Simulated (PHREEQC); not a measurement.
Consider water at 79 °C with 0.00098 mol NaHCO3, 0.0019 mol K2HPO4 and 0.00027 mol NaCl per kg of water. Closed to the air; pH follows from the charge balance.

The numbers come from PHREEQC with the ion-association model, wateq4f.dat.

This is a speciation only: nothing precipitates in the calculation.

Question: Estimate the pH.

Answer: pH 8.35.

Question: In which forms is C present?

Answer: HCO3- 97 %, CO3-2 2.2 %, CO2 0.8 % of the C.

H3PO4, which wateq4f.dat lacks, is added to it with the constant of phreeqc.dat. At this temperature some constants are extrapolated from 25 °C, and those without enthalpy data are left unchanged.
